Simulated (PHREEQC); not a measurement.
A made-up water analysis in mg/kgw, 87 °C, pH 5.5, pe 11.7: Na 9.9; K 8.1e-05; Ca 9.47; Mg 0.39; Cl 0.612; S(6) as SO4 12.1; Alkalinity as HCO3 40.9; Br 0.0405; Ba 0.634.

Valence states are taken as typed.

Model: ion-association model, wateq4f.dat, run in PHREEQC.

No solid was allowed to form.

Task: Estimate the activity of water, charge-balance error.

Result: activity of water 0.991; charge-balance error 0.2 %.

Task: In which forms is S present?

Result: SO4-2 94 %, CaSO4 4.8 %, MgSO4 0.9 % of the S.

Saturation is exceeded, for instance for Barite; the values hold only as long as no solid forms. At this temperature some constants are extrapolated from 25 °C, and those without enthalpy data are left unchanged.
